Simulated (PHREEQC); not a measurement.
Synthetic water in mg/kgw, 25 °C, pH 6.49, pe -1.2:

```tsv
constituent	mg/kgw
Na	8.55
K	0.0173
Ca	18.9
Mg	0.0637
Cl	5.28
S(6) as SO4	32.9
Alkalinity as HCO3	28.5
Si as SiO2	0.245
Br	0.0497
Mn(2)	0.0138
Li	0.00582
Ba	0.825
Sr	0.147
```

Valence states are taken as typed.

Computed with PHREEQC (ion-association model, phreeqc.dat).

| quantity | before | after |
|---|---|---|
| SO4-2 (mol/kgw) | 0.000324 | 0.000324 |
| CO2 (mol/kgw) | 0.000322 | 0.00102 |
| CaSO4 (mol/kgw) | 1.75e-5 | 1.75e-5 |
| Ba+2 (mol/kgw) | 5.40e-6 | 5.40e-6 |
| BaSO4 (mol/kgw) | 5.87e-7 | 5.87e-7 |
| NaSO4- (mol/kgw) | 4.94e-7 | 4.94e-7 |
| SI of Barite (BaSO4) | +0.91 | +0.91 |
| SI of Quartz (SiO2) | -1.41 | -1.41 |

Problem. Name the change that produced these shifts.
A) pH from 6.49 to 6.79 at the same alkalinity
B) pH from 6.49 to 5.99 at the same alkalinity
C) S(6) from 32.9 to 98.7 mg/kgw
D) Cl from 5.28 to 10.6 mg/kgw

Solution. B, pH from 6.49 to 5.99 at the same alkalinity

Precipitation was switched off in this run. Some of these states are supersaturated (in Barite, for instance).
